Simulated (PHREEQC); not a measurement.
Model water analysis in mmol/kgw, 30 °C, pH 6.49, pe -1.5:

| constituent | mmol/kgw |
|---|---|
| Na | 382 |
| K | 35.9 |
| Ca | 1.34 |
| Mg | 48.2 |
| Cl | 516 |
| S(6) | 12.8 |
| Alkalinity (meq/kgw) | 0.000289 |
| Sr | 0.927 |

Valence states are taken as typed.

All values are PHREEQC results (ion-association model, wateq4f.dat), not measurements.

Task: Give the saturation index SI = log(IAP/K) of Mirabilite (Na2SO4:10H2O), Gypsum (CaSO4:2H2O), before anything precipitates. Which could form?

Result: Mirabilite -3.25; Gypsum -1.84. All of them are undersaturated.
